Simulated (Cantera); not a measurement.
Cantera run:

```python
import numpy as np
import cantera as ct

gas_names = """
    C CN CO CO2 C2 CCN CNC C2N2 C2O C3 C3O2 C4 C4N2 C5 N NCO NO NO2 NO3 N2 N2O O O2 O3 Si SiC SiC2 SiN
    SiO SiO2 Si2 Si2C Si2N Si3
""".split()
cond_names = """
    C(gr) Si(cr) Si(L) SiC(b) SiO2(Lqz) SiO2(hqz) SiO2(L) Si2N2O(s) Si3N4(a)
""".split()


# ... load() reads the species with a 1 bar reference pressure and builds the phases ...
atoms = {
    'SiC': {'Si': 1, 'C': 1},
    'CO2': {'C': 1, 'O': 2},
    'N2': {'N': 2},
}
top_T = {'C(gr)': 4500, 'SiC(b)': 3050, 'Si2N2O(s)': 2100, 'Si3N4(a)': 2400}  # K; cautious upper limits of use, not melting points


# ... equilibrate(T, P, feed) seeds the gas with the atoms and calls Mixture.equilibrate('TP', solver="vcs", rtol=1e-11, max_steps=5000) ...
results = []
feed = {'SiC': 1, 'CO2': 0.014, 'N2': 9.8}  # mol
P = 0.12  # Pa
for T in [1150, 1175, 1200, 1225, 1250, 1275, 1300, 1325, 1350, 1375, 1400, 1425]:
    mix = equilibrate(T, P, feed)
    results.append((T, P, feed, dict(zip(mix.species_names, mix.species_moles))))
    x = sorted(zip(gas.X, gas.species_names), reverse=True)
    print(f"T = {T:g} K  P = {P:g} Pa  gas = {mix.phase_moles(0):.4g} mol")
    print("   x: " + "  ".join(f"{s} {v:.3e}" for v, s in x if v > 0.001))
    print("   condensed (mol): " + ("  ".join(f"{mix.phase(i).name} {mix.phase_moles(i):.4g}"
          for i in range(1, mix.n_phases) if mix.phase_moles(i) > 1e-12) or "none"))
```

Output:

```
T = 1150 K  P = 0.12 Pa  gas = 9.819 mol
   x: N2 9.976e-01  CO 2.373e-03
   condensed (mol): SiC(b) 0.9907  Si2N2O(s) 0.0046
T = 1175 K  P = 0.12 Pa  gas = 9.819 mol
   x: N2 9.976e-01  CO 2.365e-03
   condensed (mol): SiC(b) 0.9908  Si2N2O(s) 0.00445
T = 1200 K  P = 0.12 Pa  gas = 9.82 mol
   x: N2 9.976e-01  CO 2.342e-03
   condensed (mol): SiC(b) 0.991  Si2N2O(s) 0.003995
T = 1225 K  P = 0.12 Pa  gas = 9.823 mol
   x: N2 9.974e-01  CO 2.275e-03
   condensed (mol): SiC(b) 0.9917  Si2N2O(s) 0.002695
T = 1250 K  P = 0.12 Pa  gas = 9.828 mol
   x: N2 9.972e-01  CO 2.137e-03
   condensed (mol): SiC(b) 0.993
T = 1275 K  P = 0.12 Pa  gas = 9.828 mol
   x: N2 9.972e-01  CO 2.137e-03
   condensed (mol): SiC(b) 0.993
T = 1300 K  P = 0.12 Pa  gas = 9.828 mol
   x: N2 9.971e-01  CO 2.138e-03
   condensed (mol): SiC(b) 0.993
T = 1325 K  P = 0.12 Pa  gas = 9.828 mol
   x: N2 9.971e-01  CO 2.139e-03
   condensed (mol): SiC(b) 0.993
T = 1350 K  P = 0.12 Pa  gas = 9.828 mol
   x: N2 9.971e-01  CO 2.143e-03
   condensed (mol): SiC(b) 0.9929
T = 1375 K  P = 0.12 Pa  gas = 9.828 mol
   x: N2 9.971e-01  CO 2.149e-03
   condensed (mol): SiC(b) 0.9929
T = 1400 K  P = 0.12 Pa  gas = 9.829 mol
   x: N2 9.971e-01  CO 2.163e-03
   condensed (mol): SiC(b) 0.9927
T = 1425 K  P = 0.12 Pa  gas = 9.829 mol
   x: N2 9.970e-01  CO 2.189e-03
   condensed (mol): SiC(b) 0.9925
```

Method: chemical equilibrium by Gibbs-energy minimisation in Cantera with the NASA 1993 tables (ideal gas, pure condensed phases). N2 is the only nitrogen source here; it is nearly inert below about 1500 K, so the nitride shown seldom forms there in practice. Mutual solubility and eutectic melting of coexisting phases are not modelled.
